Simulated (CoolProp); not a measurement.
The fluid at 298.15 K and 0.506 MPa flows at 1 m/s in a round tube of 20 mm bore and 0.25 µm roughness, fully developed (64/Re and Nu = 3.66 if laminar; Colebrook and Gnielinski if turbulent). The same conditions are run with several fluids, on thermodynamics alone (safety and materials aside).

Computed with CoolProp (reference Helmholtz-energy equation of state of each fluid (R507A: Lemmon 2003; R404A: Lemmon 2003; ammonia: Gao 2020; sulfur hexafluoride: Guder 2009; CHF3 (R23): Penoncello 2003)). Blends and air are pseudo-pure fits.

```
fluid                Reynolds number  Darcy friction factor  pressure drop (Pa/m)  heat-transfer coefficient (W/(m² K))  mass flow (kg/h)
-------------------  ---------------  ---------------------  --------------------  ------------------------------------  ----------------
R507A                          36000                 0.0225                  12.5                                  61.9              25.0
R404A                          35500                 0.0226                  12.4                                  61.7              24.7
ammonia                         7370                 0.0335                  3.09                                  33.8              4.16
sulfur hexafluoride            41400                 0.0218                  17.3                                  64.1              35.8
CHF3 (R23)                     19900                 0.0259                  9.65                                  39.0              16.8
```

Transport values come from each fluid's own correlations.
